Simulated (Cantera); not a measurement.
Cantera run:

```python
import numpy as np
import cantera as ct

gas_names = """
    AL ALH ALO ALOH ALO2 ALO2H AL2 AL2O AL2O2 H HALO HO2 H2 H2O H2O2 Mg MgH MgO MgOH MgO2H2 Mg2 O OH O2
    O3
""".split()
cond_names = """
    AL(cr) AL(L) AL2O3(a) AL2O3(L) H2O(s) H2O(L) Mg(cr) Mg(L) MgAL2O4(s) MgAL2O4(L) MgO(s) MgO(L)
    MgO2H2(s)
""".split()


# ... load() reads the species with a 1 bar reference pressure and builds the phases ...
atoms = {
    'Al2O3': {'AL': 2, 'O': 3},
    'MgO': {'Mg': 1, 'O': 1},
    'H2': {'H': 2},
}
top_T = {}  # K; cautious upper limits of use, not melting points


# ... equilibrate(T, P, feed) seeds the gas with the atoms and calls Mixture.equilibrate('TP', solver="vcs", rtol=1e-11, max_steps=5000) ...
results = []
feed = {'Al2O3': 1, 'MgO': 2.7, 'H2': 27}  # mol
T = 1723  # K
P = 26  # Pa
mix = equilibrate(T, P, feed)
results.append((T, P, feed, dict(zip(mix.species_names, mix.species_moles))))
print(gas.report(threshold=0.0001))
for i in range(1, mix.n_phases):
    print(f"{mix.phase(i).name:16s} {mix.phase_moles(i):12.5e} mol")
```

Result:

```
       temperature   1723 K
          pressure   26 Pa
           density   5.2591e-06 kg/m^3
  mean mol. weight   2.8977 kg/kmol
   phase of matter   gas

                          1 kg             1 kmol
                     ---------------   ---------------
          enthalpy        1.5086e+07        4.3714e+07  J
   internal energy        1.0142e+07        2.9388e+07  J
           entropy             88283        2.5582e+05  J/K
    Gibbs function       -1.3703e+08       -3.9706e+08  J
 heat capacity c_p             11447             33171  J/K
 heat capacity c_v            8578.1             24857  J/K

                      mass frac. Y      mole frac. X     chem. pot. / RT
                     ---------------   ---------------   ---------------
                 H         0.0038192          0.010979           -13.665
                H2           0.65565            0.9424            -27.33
               H2O            0.1448          0.023291           -55.731
                Mg           0.19545          0.023302           -21.943
     [  +21 minor]        0.00028128        3.0338e-05

AL(L)             0.00000e+00 mol
AL2O3(a)          0.00000e+00 mol
Mg(L)             0.00000e+00 mol
MgAL2O4(s)        9.99999e-01 mol
MgO(s)            1.05176e+00 mol
```

Method: chemical equilibrium by Gibbs-energy minimisation in Cantera with the NASA 1993 tables (ideal gas, pure condensed phases). Mutual solubility and eutectic melting of coexisting phases are not modelled. Condensed phases not in the tables: alloys, solid solutions and most ternary compounds.
